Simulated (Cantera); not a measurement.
Mixture: C2H4 : O2 : N2 = 1 : 2.5 : 14.5 (molar parts), equivalence ratio 1.2, at 4.80 bar, adiabatic and at constant pressure. Ignition delay is the time to a rise of 400 K.

Computed with Cantera and GRI-Mech 3.0 (53 species, 325 reactions). GRI-Mech 3.0 was tuned for natural gas; its chemistry of ethylene as a main component is partial and can be far from experiment.

Q: What does this change do: pressure from 4.80 bar to 38.0 bar?

A: 
| quantity | before | after |
|---|---|---|
| delay at 1250 K | 0.260 ms | 0.421 ms |
| delay at 1450 K | 14.4 µs | 11.0 µs |
| delay at 1650 K | 5.54 µs | 1.27 µs |
| delay at 1850 K | 3.05 µs | 0.518 µs |
| apparent activation energy between 1750 and 1950 K | 73 kJ/mol | 97 kJ/mol |
The pressure lies above the range GRI-Mech 3.0 was tuned for (to about 10 atm).
